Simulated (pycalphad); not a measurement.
CALPHAD calculation (pycalphad, COST 507 light-alloy database (1999)), 1 atm. No gas phase is included, though pure Mn would boil below 2350 K. The data set is of 1999 and partly superseded. Diffusion is slow at the low end, where real alloys seldom reach equilibrium.

# Si-70.93Mn (wt.%): equilibrium cooling sequence

```json
[
 {"T (K)": "1519.0", "phases above": "liquid", "phases below": "liquid + MNSI"},
 {"T (K)": "1513.4", "phases above": "liquid + MNSI", "phases below": "MN5SI3 + MNSI"}
]
```

Changes were sought between steps of 75 K, so a narrower field can be missed.

Database names, with the compositions (at.%) that they take in these runs: MNSI: Si 50 Mn 50; MN5SI3: Mn 62 Si 38.
